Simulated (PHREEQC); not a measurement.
PHREEQC input (ion-association model, phreeqc.dat):

```
SOLUTION 1
  temp 55
  units mol/kgw
  pH 7 charge
  N(5) 0.22
  S(6) 0.0026
  K 0.0052
END
```

Output (species under 1e-10 mol/kgw left out):

```
Initial solution 1.

-----------------------------Solution composition------------------------------

	Elements           Molality       Moles

	K                 5.200e-03   5.200e-03
	N(5)              2.200e-01   2.200e-01
	S(6)              2.600e-03   2.600e-03

----------------------------Description of solution----------------------------

                                       pH  =   0.768      Charge balance
                                       pe  =   4.000
    Specific Conductance (µS/cm,  55°C)  = 125643
                        Density (g/cm³)  =   0.99278
                               Volume (L)  =   1.02169
                        Activity of water  =   0.992
                 Ionic strength (mol/kgw)  =   2.230e-01
                       Mass of water (kg)  =   1.000e+00
                 Total alkalinity (eq/kg)  =  -2.200e-01
                       Temperature (°C)  =  55.00
                  Electrical balance (eq)  =  -5.379e-14
 Percent error, 100*(Cat-|An|)/(Cat+|An|)  =  -0.00
                               Iterations  =   9
                                  Total H  = 1.112324e+02
                                  Total O  = 5.617662e+01

----------------------------Distribution of species----------------------------

                                               Log       Log       Log    mole V
   Species          Molality    Activity  Molality  Activity     Gamma  cm³/mol

   H+              2.176e-01   1.707e-01    -0.662    -0.768    -0.106      0.00
   H2O             5.551e+01   9.924e-01     1.744    -0.003     0.000     18.28
K             5.200e-03
   K+              5.197e-03   3.587e-03    -2.284    -2.445    -0.161     10.07
   KSO4-           2.851e-06   2.075e-06    -5.545    -5.683    -0.138     34.86
N(5)          2.200e-01
   NO3-            2.200e-01   1.476e-01    -0.658    -0.831    -0.173     31.87
S(6)          2.600e-03
   HSO4-           2.403e-03   1.752e-03    -2.619    -2.756    -0.137     41.86
   SO4-2           1.944e-04   5.118e-05    -3.711    -4.291    -0.580     18.28
   KSO4-           2.851e-06   2.075e-06    -5.545    -5.683    -0.138     34.86

------------------------------Saturation indices-------------------------------

  Phase               SI** log IAP   log K(328 K,   1 atm)

  H2(g)            -9.67    -12.80   -3.14  H2
  H2O(g)           -0.81     -0.00    0.81  H2O
  O2(g)           -54.93    -57.98   -3.05  O2

**For a gas, SI = log10(fugacity). Fugacity = pressure * phi / 1 atm.
  For ideal gases, phi = 1.
```

No solid was allowed to form. Away from 25 °C the constants follow the database's enthalpies or fits; those with neither stay at their 25 °C values. Rows of some solids may be left out of the saturation table. The pe isn't typed and stays at its default of 4, so the indices of metals, sulfur and redox gases mean little. Solids whose constants lack an enthalpy keep their 25 °C log K in the table.
